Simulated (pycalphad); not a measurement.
Phase fields of Mg-Zn as a text map

Source of the numbers: pycalphad with the COST 507 light-alloy database (1999); pressure 1 atm. The database dates from 1999; later assessments differ in places, in temperatures and in the compounds included.

Columns run from 0.2 at.% Zn, then 2 to 98 at.% in steps of 2, to 99.8 at.%; rows are temperatures in K.

```
  937 aaaaaaaaaaaaaaaaaaaaaaaaaaaaaaaaaaaaaaaaaaaaaaaaaaa
  923 aaaaaaaaaaaaaaaaaaaaaaaaaaaaaaaaaaaaaaaaaaaaaaaaaaa
  910 baaaaaaaaaaaaaaaaaaaaaaaaaaaaaaaaaaaaaaaaaaaaaaaaaa
  897 cbaaaaaaaaaaaaaaaaaaaaaaaaaaaaaaaaaaaaaaaaaaaaaaaaa
  883 cbbaaaaaaaaaaaaaaaaaaaaaaaaaaaaaaaaaaaaaaaaaaaaaaaa
  870 cbbbaaaaaaaaaaaaaaaaaaaaaaaaaaaaaaaaaaaaaaaaaaaaaaa
  857 cbbbaaaaaaaaaaaaaaaaaaaaaaaaaaadddddaaaaaaaaaaaaaaa
  843 cbbbbaaaaaaaaaaaaaaaaaaaaaaaadddddddddaaaaaaaaaaaaa
  830 cbbbbbaaaaaaaaaaaaaaaaaaaaaddddddddddddaaaaaaaaaaaa
  817 cbbbbbbaaaaaaaaaaaaaaaaaaaddddddddddddddaaaaaaaaaaa
  803 cbbbbbbaaaaaaaaaaaaaaaaaaddddddddddddddddaaaaaaaaaa
  790 cbbbbbbbaaaaaaaaaaaaaaaaddddddddddddddddddaaaaaaaaa
  777 cbbbbbbbbaaaaaaaaaaaaaaddddddddddddddddddddaaaaaaaa
  763 cbbbbbbbbaaaaaaaaaaaaadddddddddddddddddddddaaaaaaaa
  750 cbbbbbbbbbaaaaaaaaaaadddddddddddddddddddddddaaaaaaa
  737 cbbbbbbbbbaaaaaaaaaaadddddddddddddddddddddddaaaaaaa
  723 ccbbbbbbbbbaaaaaaaaaddddddddddddddddddddddddaaaaaaa
  710 ccbbbbbbbbbbaaaaaaaddddddddddddddddddddddddddaaaaaa
  697 ccbbbbbbbbbbaaaaaaaddddddddddddddddddddddddddaaaaaa
  683 ccbbbbbbbbbbbaaaaaeeeeeeeeeeee?fffddddddddddddaaaag
  670 ccbbbbbbbbbbbaaaaeeeeeeeeeeeee?fffddddddddddddaaagg
  657 ccbbbbbbbbbbbbaaaeeeeeeeeeeeee?fffddddddddddddaaggg
  643 ccbbbbbbbbbbbbaaeeeeeeeeeeeeee?fffhhhhhhhhhiiiigggj
  630 ccbbbbbbbbbbbbaaeeeeeeeeeeeeee?fffhhhhhhhhhkkkkkkkj
  617 ccbbbbbbbbbbbbblllllllllll?mmm?fffhhhhhhhhhkkkkkkkj
  603 ccnnnnnnnnnnnnnooooooooooo?mmm?fffhhhhhhhhhkkkkkkkk
  590 ccpppppppppppppppppppppppp?mmm?fffhhhhhhhhhkkkkkkkk
  577 ccpppppppppppppppppppppppp?mmm?fffhhhhhhhhhkkkkkkkk
  563 ccpppppppppppppppppppppppp?mmm?fffhhhhhhhhhkkkkkkkk
  550 ccpppppppppppppppppppppppp?mmm?fffhhhhhhhhhkkkkkkkk
  537 cppppppppppppppppppppppppp?mmm?fffhhhhhhhhhkkkkkkkk
  523 cppppppppppppppppppppppppp?mmm?fffhhhhhhhhhkkkkkkkk
  510 cppppppppppppppppppppppppp?mmm?fffhhhhhhhhhkkkkkkkk
  497 cppppppppppppppppppppppppp?mmm?fffhhhhhhhhhkkkkkkkk
  483 cppppppppppppppppppppppppp?mmm?fffhhhhhhhhhkkkkkkkk
  470 cppppppppppppppppppppppppp?mmm?fffhhhhhhhhhkkkkkkkk
  457 cppppppppppppppppppppppppp?mmm?fffhhhhhhhhhkkkkkkkk
  443 cppppppppppppppppppppppppp?mmm?fffhhhhhhhhhkkkkkkkk
  430 cppppppppppppppppppppppppp?mmm?fffhhhhhhhhhkkkkkkkk
  417 cppppppppppppppppppppppppp?mmm?fffhhhhhhhhhkkkkkkkk
  403 cppppppppppppppppppppppppp?mmm?fffhhhhhhhhhkkkkkkkk
  390 cppppppppppppppppppppppppp?mmm?fffhhhhhhhhhkkkkkkkk
  377 cppppppppppppppppppppppppp?mmm?fffhhhhhhhhhkkkkkkkk
  363 cppppppppppppppppppppppppp?mmm?fffhhhhhhhhhkkkkkkkk
  350 cppppppppppppppppppppppppp?mmm?fffhhhhhhhhhkkkkkkkk
```

Key: a = LIQUID; b = HCP_A3 + LIQUID; c = HCP_A3; d = LAVES_C14 + LIQUID; e = LIQUID + MG2ZN3; f = LAVES_C14 + MG2ZN3; g = HCP_ZN + LIQUID; h = LAVES_C14 + MG2ZN11; i = LIQUID + MG2ZN11; j = HCP_ZN; k = HCP_ZN + MG2ZN11; l = LIQUID + MGZN; m = MG2ZN3 + MGZN; n = HCP_A3 + MG7ZN3; o = MG7ZN3 + MGZN; p = HCP_A3 + MGZN.

Database names, with the compositions (at.%) that they take in these runs: LAVES_C14: Zn 66 Mg 33; MG2ZN3: Zn 60 Mg 40; MG2ZN11: Zn 85 Mg 15; MGZN: Zn 52 Mg 48; MG7ZN3: Mg 72 Zn 28. HCP_A3 is hcp; HCP_ZN is hcp (Zn).
